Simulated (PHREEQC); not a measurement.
Dissolve 0.055 mol/kgw FeCl3, 0.23 mol/kgw ZnCl2 and 0.093 mol/kgw H2SO4 at 25 °C. Closed to the air; pH follows from the charge balance.

The numbers come from PHREEQC with the ion-association model, phreeqc.dat.

Problem. Give the saturation index SI = log(IAP/K) of Fe(OH)3(a) (Fe(OH)3), Hematite (Fe2O3), Goethite (FeOOH), before anything precipitates. Which could form?

Solution. Fe(OH)3(a) -5.45; Hematite +2.90; Goethite +0.44. Supersaturated: Hematite, Goethite. (pH 0.97.)

The ionic strength is past about 0.7 mol/kgw, beyond the range of this activity model, so the values are rough.

A positive SI says that a solid can form, not how fast.
